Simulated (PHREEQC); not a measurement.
PHREEQC input (ion-association model, wateq4f.dat):

```
SOLUTION 1
  temp 25
  units mol/kgw
  pH 7 charge
  Br 0.047
  S(6) 0.00048
  Mn(2) 0.00048
END
```

Output:

```
Initial solution 1.

-----------------------------Solution composition------------------------------

	Elements           Molality       Moles

	Br                4.700e-02   4.700e-02
	Mn(2)             4.800e-04   4.800e-04
	S(6)              4.800e-04   4.800e-04

----------------------------Description of solution----------------------------

                                       pH  =   1.399      Charge balance
                                       pe  =   4.000
                        Activity of water  =   0.998
                 Ionic strength (mol/kgw)  =   4.825e-02
                       Mass of water (kg)  =   1.000e+00
                 Total alkalinity (eq/kg)  =  -4.700e-02
                       Temperature (°C)  =  25.00
                  Electrical balance (eq)  =  -9.883e-17
 Percent error, 100*(Cat-|An|)/(Cat+|An|)  =  -0.00
                               Iterations  =   9
                                  Total H  = 1.110594e+02
                                  Total O  = 5.550814e+01

----------------------------Distribution of species----------------------------

                                               Log       Log       Log    mole V
   Species          Molality    Activity  Molality  Activity     Gamma  cm³/mol

   H+              4.667e-02   3.991e-02    -1.331    -1.399    -0.068      0.00
   OH-             3.077e-13   2.504e-13   -12.512   -12.601    -0.089     (0)
   H2O             5.551e+01   9.984e-01     1.744    -0.001     0.000     18.07
Br            4.700e-02
   Br-             4.700e-02   3.869e-02    -1.328    -1.412    -0.084     (0)
H(0)          2.231e-14
   H2              1.115e-14   1.128e-14   -13.953   -13.948     0.005     (0)
Mn(2)         4.800e-04
   Mn+2            4.772e-04   2.322e-04    -3.321    -3.634    -0.313     (0)
   MnSO4           2.841e-06   2.873e-06    -5.547    -5.542     0.005     (0)
   MnOH+           1.805e-13   1.493e-13   -12.744   -12.826    -0.082     (0)
   Mn(OH)3-        6.962e-35   5.760e-35   -34.157   -34.240    -0.082     (0)
O(0)          0.000e+00
   O2              0.000e+00   0.000e+00   -64.491   -64.486     0.005     (0)
S(6)          4.800e-04
   HSO4-           3.280e-04   2.700e-04    -3.484    -3.569    -0.085     (0)
   SO4-2           1.492e-04   6.957e-05    -3.826    -4.158    -0.331     (0)
   MnSO4           2.841e-06   2.873e-06    -5.547    -5.542     0.005     (0)

------------------------------Saturation indices-------------------------------

  Phase               SI** log IAP   log K(298 K,   1 atm)

  Birnessite      -33.64      9.96   43.60  MnO2
  H2(g)           -10.80    -13.95   -3.15  H2
  H2O(g)           -1.51     -0.00    1.51  H2O
  Hausmannite     -52.74      8.29   61.03  Mn3O4
  Manganite       -20.78      4.56   25.34  MnOOH
  MnSO4           -10.46     -7.79    2.67  MnSO4
  Nsutite         -32.60      9.96   42.56  MnO2
  O2(g)           -61.59    -64.49   -2.89  O2
  Pyrochroite     -16.04     -0.84   15.20  Mn(OH)2
  Pyrolusite      -31.42      9.96   41.38  MnO2

**For a gas, SI = log10(fugacity). Fugacity = pressure * phi / 1 atm.
  For ideal gases, phi = 1.
```

Precipitation was switched off in this run. Rows of some solids may be left out of the saturation table. The pe isn't typed and stays at its default of 4, so the indices of metals, sulfur and redox gases mean little.
